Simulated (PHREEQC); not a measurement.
Part of a PHREEQC output (ion-association model, wateq4f.dat) (species under 1e-09 mol/kgw left out):

```
Initial solution 1.

-----------------------------Solution composition------------------------------

	Elements           Molality       Moles

	F                 9.693e-01   9.693e-01
	N(-3)             4.100e-03   4.100e-03
	Na                7.000e-03   7.000e-03
	P                 2.000e-04   2.000e-04
	Si                2.050e-03   2.050e-03

----------------------------Description of solution----------------------------

                                       pH  =   1.657      Charge balance
                                       pe  =   4.000
                        Activity of water  =   0.987
                 Ionic strength (mol/kgw)  =   3.876e-02
                       Mass of water (kg)  =   1.000e+00
                 Total alkalinity (eq/kg)  =  -9.584e-01
                       Temperature (°C)  =  50.00
                  Electrical balance (eq)  =  -1.180e-11
 Percent error, 100*(Cat-|An|)/(Cat+|An|)  =  -0.00
                               Iterations  =  14
                                  Total H  = 1.119794e+02
                                  Total O  = 5.550702e+01

----------------------------Distribution of species----------------------------

                                               Log       Log       Log    mole V
   Species          Molality    Activity  Molality  Activity     Gamma  cm³/mol

   H+              2.564e-02   2.201e-02    -1.591    -1.657    -0.066      0.00
   H2O             5.551e+01   9.872e-01     1.744    -0.006     0.000     18.23
F             9.693e-01
   HF              4.632e-01   4.674e-01    -0.334    -0.330     0.004     (0)
   H2F2            2.197e-01   2.217e-01    -0.658    -0.654     0.004     (0)
   HF2-            2.181e-02   1.791e-02    -1.661    -1.747    -0.086     (0)
   F-              1.076e-02   8.834e-03    -1.968    -2.054    -0.086     (0)
   SiF6-2          2.050e-03   9.877e-04    -2.688    -3.005    -0.317     (0)
   NaF             2.918e-05   2.944e-05    -4.535    -4.531     0.004     (0)
N(-3)         4.100e-03
   NH4+            4.100e-03   3.397e-03    -2.387    -2.469    -0.082     (0)
Na            7.000e-03
   Na+             6.971e-03   5.792e-03    -2.157    -2.237    -0.080     (0)
   NaF             2.918e-05   2.944e-05    -4.535    -4.531     0.004     (0)
P             2.000e-04
   H3PO4           1.559e-04   1.573e-04    -3.807    -3.803     0.004     (0)
   H2PO4-          4.409e-05   3.687e-05    -4.356    -4.433    -0.078     (0)
Si            2.050e-03
   SiF6-2          2.050e-03   9.877e-04    -2.688    -3.005    -0.317     (0)

------------------------------Saturation indices-------------------------------

  Phase               SI** log IAP   log K(323 K,   1 atm)

  Chalcedony      -10.04    -13.32   -3.28  SiO2
  Cristobalite    -10.05    -13.32   -3.28  SiO2
  H2(g)           -11.31    -14.56   -3.25  H2
  H2O(g)           -0.92     -0.01    0.91  H2O
  NH3(g)          -10.66     -9.35    1.31  NH3
  O2(g)           -52.79    -55.82   -3.03  O2
  Quartz           -9.68    -13.32   -3.64  SiO2
  Silicagel       -10.56    -13.32   -2.77  SiO2
  SiO2(a)         -10.80    -13.32   -2.52  SiO2

**For a gas, SI = log10(fugacity). Fugacity = pressure * phi / 1 atm.
  For ideal gases, phi = 1.
```

### Question
What share of the P does its main species hold, and what mean charge does dissolved P carry?

### Answer
H3PO4 holds 78 % of the P; over all its species the charge per P is -0.22.

No solid was allowed to form. Complexes and solids missing from the database can't appear. wateq4f.dat counts part of the HF as a dimer, H2F2, which phreeqc.dat doesn't know; its constant is uncertain. H3PO4, which wateq4f.dat lacks, is added to it with the constant of phreeqc.dat. Constants without temperature data keep their 25 °C values here. SiF6-2 is the database's only silicon fluoride. Rows of some solids may be left out of the saturation table. The pe isn't typed and stays at its default of 4, so the indices of metals, sulfur and redox gases mean little. Solids whose constants lack an enthalpy keep their 25 °C log K in the table.
